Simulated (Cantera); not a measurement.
What does this Cantera script print?

```python
import numpy as np
import cantera as ct

gas = ct.Solution("gri30.yaml")
gas.TPX = 600, 1000000, {'C2H4': 1, 'O2': 3.75, 'N2': 14.1}
inlet = ct.Reservoir(gas, clone=True)
gas.equilibrate("HP")  # start burning
reactor = ct.IdealGasConstPressureReactor(gas, energy="on", clone=False)
exhaust = ct.Reservoir(gas, clone=True)
tau = [0.2, 0.095, 0.047, 0.023, 0.011, 0.0054, 0.0027, 0.0013, 0.00063, 0.00031, 0.00015, 7.4e-05, 3.6e-05][0]
for a, b in ((inlet, reactor), (reactor, exhaust)):
    ct.MassFlowController(a, b, mdot=lambda t: reactor.mass / tau)
net = ct.ReactorNet([reactor])
show = ['C2H4', 'O2', 'C2H6', 'H2O', 'H', 'H2']

rows = []
print(f"{'tau/s':>10s}{'T/K':>9s}" + "".join(f"{s:>11s}" for s in show))
for tau in [0.2, 0.095, 0.047, 0.023, 0.011, 0.0054, 0.0027, 0.0013, 0.00063, 0.00031, 0.00015, 7.4e-05, 3.6e-05]:
    net.initial_time = 0.0
    net.advance(30 * tau)
    before = gas.X
    net.advance(40 * tau)
    drift = np.max(np.abs(gas.X - before) / (gas.X + 1e-9))
    rows.append([gas.T, *gas[show].X, drift])
    print(f"{tau:10.3e}{gas.T:9.1f}" + "".join(f"{x:11.3e}" for x in gas[show].X))
```

It prints:

```
     tau/s      T/K       C2H4         O2       C2H6        H2O          H         H2
 2.000e-01   2378.4  7.899e-08  3.697e-02  2.664e-14  1.034e-01  1.076e-04  5.504e-04
 9.500e-02   2379.3  1.650e-07  3.723e-02  5.624e-14  1.033e-01  1.088e-04  5.535e-04
 4.700e-02   2380.4  3.292e-07  3.764e-02  1.146e-13  1.033e-01  1.109e-04  5.590e-04
 2.300e-02   2381.8  6.598e-07  3.819e-02  2.397e-13  1.033e-01  1.145e-04  5.694e-04
 1.100e-02   2382.7  1.342e-06  3.886e-02  5.309e-13  1.032e-01  1.211e-04  5.893e-04
 5.400e-03   2382.1  2.635e-06  3.950e-02  1.209e-12  1.031e-01  1.326e-04  6.254e-04
 2.700e-03   2378.7  4.999e-06  4.010e-02  2.901e-12  1.028e-01  1.538e-04  6.908e-04
 1.300e-03   2370.4  9.516e-06  4.078e-02  7.895e-12  1.025e-01  1.976e-04  8.174e-04
 6.300e-04   2354.8  1.724e-05  4.165e-02  2.243e-11  1.018e-01  2.835e-04  1.037e-03
 3.100e-04   2330.3  2.955e-05  4.285e-02  6.347e-11  1.009e-01  4.416e-04  1.380e-03
 1.500e-04   2293.8  4.995e-05  4.457e-02  1.860e-10  9.950e-02  7.257e-04  1.885e-03
 7.400e-05   2245.8  8.319e-05  4.686e-02  5.499e-10  9.781e-02  1.169e-03  2.527e-03
 3.600e-05   2182.7  1.441e-04  5.004e-02  1.827e-09  9.575e-02  1.818e-03  3.313e-03
```

Model: GRI-Mech 3.0 (53 species, 325 reactions), integrated in Cantera. GRI-Mech 3.0 was tuned for natural gas; its chemistry of ethylene as a main component is partial and can be far from experiment.
